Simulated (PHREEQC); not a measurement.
A solution holds 0.0012 mol/kgw NaBr, 0.00036 mol/kgw CuSO4 and 0.027 mol/kgw SrBr2, at 20 °C. It is in equilibrium with CO2 at log p = -2 (atm). Otherwise closed; pH follows from the charge balance.

Model: ion-association model, wateq4f.dat, run in PHREEQC.

Precipitation was switched off in this run.

Q: Estimate the pH.

A: pH 4.84.

Q: In which forms is C present?

A: CO2 96 %, HCO3- 3.5 %, SrHCO3+ 0.5 % of the C.

Examples of supersaturated solids here: Celestite. Others may be too. Species that the database lacks are ignored.
